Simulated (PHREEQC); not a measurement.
PHREEQC input (ion-association model, wateq4f.dat):

```
SOLUTION_MASTER_SPECIES
  Tma  Tma+  0  Tma  74.145  # tetramethylammonium, taken as a free cation
SOLUTION_SPECIES
  Tma+ = Tma+
    -log_k 0
    -gamma 4.0 0
  PO4-3 + 3H+ = H3PO4  # constants of phreeqc.dat
    -log_k 21.721
    -delta_h -10.1 kJ
SOLUTION 1
  temp 55
  units mol/kgw
  pH 7 charge
  F 0.0934
  Tma 0.092
  P 4e-05
END
```

Output (species under 1e-12 mol/kgw left out):

```
Initial solution 1.

-----------------------------Solution composition------------------------------

	Elements           Molality       Moles

	F                 9.340e-02   9.340e-02
	P                 4.000e-05   4.000e-05
	Tma               9.200e-02   9.200e-02

----------------------------Description of solution----------------------------

                                       pH  =   5.248      Charge balance
                                       pe  =   4.000
                        Activity of water  =   0.997
                 Ionic strength (mol/kgw)  =   9.201e-02
                       Mass of water (kg)  =   1.000e+00
                 Total alkalinity (eq/kg)  =  -1.440e-03
                       Temperature (°C)  =  55.00
                  Electrical balance (eq)  =   2.776e-17
 Percent error, 100*(Cat-|An|)/(Cat+|An|)  =   0.00
                               Iterations  =   7
                                  Total H  = 1.110140e+02
                                  Total O  = 5.550638e+01

----------------------------Distribution of species----------------------------

                                               Log       Log       Log    mole V
   Species          Molality    Activity  Molality  Activity     Gamma  cm³/mol

   H+              6.880e-06   5.647e-06    -5.162    -5.248    -0.086      0.00
   OH-             1.648e-08   1.248e-08    -7.783    -7.904    -0.121     (0)
   H2O             5.551e+01   9.969e-01     1.744    -0.001     0.000     18.28
F             9.340e-02
   F-              9.155e-02   6.929e-02    -1.038    -1.159    -0.121     (0)
   HF              1.016e-03   1.038e-03    -2.993    -2.984     0.009     (0)
   HF2-            4.159e-04   3.148e-04    -3.381    -3.502    -0.121     (0)
   H2F2            8.785e-07   8.973e-07    -6.056    -6.047     0.009     (0)
P             4.000e-05
   H2PO4-          3.890e-05   3.048e-05    -4.410    -4.516    -0.106     (0)
   HPO4-2          1.064e-06   3.904e-07    -5.973    -6.408    -0.435     (0)
   H3PO4           3.434e-08   3.507e-08    -7.464    -7.455     0.009     (0)
Tma           9.200e-02
   Tma+            9.200e-02   7.033e-02    -1.036    -1.153    -0.117     (0)

------------------------------Saturation indices-------------------------------

  Phase               SI** log IAP   log K(328 K,   1 atm)

  H2(g)           -18.50    -21.76   -3.27  H2
  H2O(g)           -0.81     -0.00    0.80  H2O
  O2(g)           -37.01    -40.06   -3.05  O2

**For a gas, SI = log10(fugacity). Fugacity = pressure * phi / 1 atm.
  For ideal gases, phi = 1.
```

Precipitation was switched off in this run. (CH3)4N+ isn't in the database: it is added as a free cation with an ion size of 4 Å. H3PO4, which wateq4f.dat lacks, is added to it with the constant of phreeqc.dat. Constants without temperature data keep their 25 °C values here. Rows of some solids may be left out of the saturation table. The pe isn't typed and stays at its default of 4, so the indices of metals, sulfur and redox gases mean little. Solids whose constants lack an enthalpy keep their 25 °C log K in the table.
